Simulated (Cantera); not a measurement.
Feed: 1 mol C2H4, 0.1 mol O2, 1.2 mol N2, equilibrated at 750 Torr.

These are equilibrium values from Cantera (NASA tables, ideal gas, pure condensed phases), not measurements of a reactor. Candidate condensed phases: C, C6H6, C7H8, C8H18, H2O; 136 gas species. Kinetics and transport are ignored.

x: gas mole fraction; n: condensed amount in mol.

```csv
T (K),x H2,x N2,x CO,x CH4,x HCN,x H2O,x CO2,n C(graphite)
1148,0.576,0.356,0.0575,0.00791,?,0.00159,0.000135,1.78
1198,0.580,0.355,0.0582,0.00540,?,0.000896,6.58e-5,1.78
1248,0.583,0.354,0.0585,0.00378,?,0.000524,3.38e-5,1.79
1298,0.584,0.354,0.0587,0.00272,?,0.000318,1.82e-5,1.79
1348,0.585,0.354,0.0587,0.00200,?,0.000201,1.03e-5,1.79
1398,0.586,0.353,0.0588,0.00150,?,0.000130,6.05e-6,1.79
1448,0.586,0.353,0.0588,0.00115,?,8.74e-5,3.70e-6,1.80
1498,0.587,0.353,0.0588,0.000893,?,6.01e-5,2.34e-6,1.80
1548,0.587,0.353,0.0588,0.000707,?,4.24e-5,1.52e-6,1.80
1598,0.587,0.353,0.0588,0.000567,?,3.06e-5,1.02e-6,1.79
1648,0.587,0.352,0.0588,0.000461,?,2.25e-5,7.03e-7,1.79
1698,0.587,0.352,0.0588,0.000380,?,1.68e-5,4.95e-7,1.79
```

Problem. Complete the blanks.

Solution. 
- 1148, x HCN: 1.85e-5
- 1198, x HCN: 3.31e-5
- 1248, x HCN: 5.65e-5
- 1298, x HCN: 9.24e-5
- 1348, x HCN: 0.000146
- 1398, x HCN: 0.000222
- 1448, x HCN: 0.000329
- 1498, x HCN: 0.000474
- 1548, x HCN: 0.000668
- 1598, x HCN: 0.000920
- 1648, x HCN: 0.00124
- 1698, x HCN: 0.00165
